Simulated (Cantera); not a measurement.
**Thermodynamics of metals in furnace atmospheres, feed Pb + NH3 + CO**

Feed: 1 mol Pb, 7.3 mol NH3, 3.5 mol CO, equilibrated at 1375 K and 0.825 Torr.

Method: chemical equilibrium by Gibbs-energy minimisation in Cantera with the NASA 1993 tables (ideal gas, pure condensed phases). Candidate condensed phases: C, C6H6, C7H8, C8H18, H2O, Pb, PbO, PbO2, Pb3O4; 139 gas species. Rates play no part.

```yaml
x(H2): 0.573
x(N2): 0.191
x(CO): 0.183
x(Pb): 0.0524
x(H): 7.82e-5
x(HCN): 8.94e-6
x(H2O): 7.94e-6
x(CO2): 1.23e-6
gas_amount: 19.10 mol
log10 activity of C(graphite) (absent): -1.17
log10 activity of Pb(l) (absent): -2.06
```
